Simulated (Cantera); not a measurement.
A freely propagating, adiabatic, planar premixed flame of C₂H₄ : O₂ : N₂ = 1 : 3.12 : 11.8 (molar parts), equivalence ratio 0.96, unburnt at 625 K and 16000 Pa; mixture-averaged transport, grid criteria slope 0.08 and curve 0.16, no radiation.

Cantera simulation using GRI-Mech 3.0 (53 species, 325 reactions); the numbers are that mechanism's predictions, not measurements. GRI-Mech 3.0 was tuned for natural gas; its chemistry of ethylene as a main component is partial and can be far from experiment. Burning velocities carry a grid error of a few per cent, more on coarse grids.

### Question
How do the results move with these cheaper or finer settings: unity-Lewis-number transport; multicomponent transport; multicomponent+Soret transport; grid criteria slope 0.5, curve 1; grid criteria slope 0.25, curve 0.5; grid criteria slope 0.03, curve 0.06?

### Answer
| setting | laminar burning velocity | thermal thickness | peak x(O) | peak x(C₂H₆) | grid points |
|---|---|---|---|---|---|
| as above | 321 cm/s | 1.40 mm | 0.0129 | 0.000219 | 174 |
| unity-Lewis-number transport | 219 cm/s | 1.47 mm | 0.0139 | 4.86e-5 | 154 |
| multicomponent transport | 321 cm/s | 1.41 mm | 0.0129 | 0.000218 | 175 |
| multicomponent+Soret transport | 316 cm/s | 1.40 mm | 0.0130 | 0.000191 | 175 |
| grid criteria slope 0.5, curve 1 | 353 cm/s | 1.68 mm | 0.0133 | 0.000159 | 58 |
| grid criteria slope 0.25, curve 0.5 | 327 cm/s | 1.46 mm | 0.0130 | 0.000204 | 87 |
| grid criteria slope 0.03, curve 0.06 | 317 cm/s | 1.37 mm | 0.0128 | 0.000230 | 434 |
The base run took around 29 core-seconds (rough).
Unity Lewis numbers drop preferential diffusion, which matters most where H2 and H carry the flame; Soret adds thermal diffusion.
